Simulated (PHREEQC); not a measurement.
Part of a PHREEQC output (ion-association model, phreeqc.dat) (species under 1e-09 mol/kgw left out):

```
Initial solution 1.

-----------------------------Solution composition------------------------------

	Elements           Molality       Moles

	B                 3.200e-04   3.200e-04
	C(4)              2.700e-02   2.700e-02
	F                 1.280e-03   1.280e-03
	K                 5.400e-02   5.400e-02
	Li                7.700e-03   7.700e-03

----------------------------Description of solution----------------------------

                                       pH  =  11.706      Charge balance
                                       pe  =   4.000
    Specific Conductance (µS/cm,  25°C)  = 7462
                        Density (g/cm³)  =   1.00061
                               Volume (L)  =   1.00333
                        Activity of water  =   0.998
                 Ionic strength (mol/kgw)  =   8.814e-02
                       Mass of water (kg)  =   1.000e+00
                 Total alkalinity (eq/kg)  =   6.042e-02
                       Total CO2 (mol/kg)  =   2.700e-02
                       Temperature (°C)  =  25.00
                  Electrical balance (eq)  =   1.648e-17
 Percent error, 100*(Cat-|An|)/(Cat+|An|)  =   0.00
                               Iterations  =   9
                                  Total H  = 1.110203e+02
                                  Total O  = 5.559484e+01

----------------------------Distribution of species----------------------------

                                               Log       Log       Log    mole V
   Species          Molality    Activity  Molality  Activity     Gamma  cm³/mol

   OH-             6.660e-03   5.136e-03    -2.177    -2.289    -0.113     -3.76
   H2O             5.551e+01   9.984e-01     1.744    -0.001     0.000     18.07
B             3.200e-04
   H2BO3-          3.192e-04   2.516e-04    -3.496    -3.599    -0.103     (0)
   H3BO3           8.431e-07   8.604e-07    -6.074    -6.065     0.009     39.23
C(4)          2.700e-02
   CO3-2           2.644e-02   1.061e-02    -1.578    -1.974    -0.397     -4.23
   HCO3-           5.591e-04   4.450e-04    -3.252    -3.352    -0.099     25.13
   CO2             1.932e-09   1.972e-09    -8.714    -8.705     0.009     34.43
F             1.280e-03
   F-              1.280e-03   9.870e-04    -2.893    -3.006    -0.113     -1.07
K             5.400e-02
   K+              5.400e-02   4.177e-02    -1.268    -1.379    -0.112      9.23
Li            7.700e-03
   Li+             7.700e-03   6.180e-03    -2.114    -2.209    -0.096     -1.16

------------------------------Saturation indices-------------------------------

  Phase               SI** log IAP   log K(298 K,   1 atm)

  CO2(g)           -7.24     -8.71   -1.47  CO2
  H2(g)           -31.46    -34.56   -3.10  H2
  H2O(g)           -1.50     -0.00    1.50  H2O
  O2(g)           -20.36    -23.26   -2.89  O2

**For a gas, SI = log10(fugacity). Fugacity = pressure * phi / 1 atm.
  For ideal gases, phi = 1.
```

Question: What share of the C does its main species hold, and what mean charge does dissolved C carry?

Answer: CO3-2 holds 98 % of the C; over all its species the charge per C is -1.98.

Precipitation was switched off in this run. Real BF4- forms and hydrolyses slowly; the run takes it at equilibrium. Rows of some solids may be left out of the saturation table. The pe isn't typed and stays at its default of 4, so the indices of metals, sulfur and redox gases mean little.
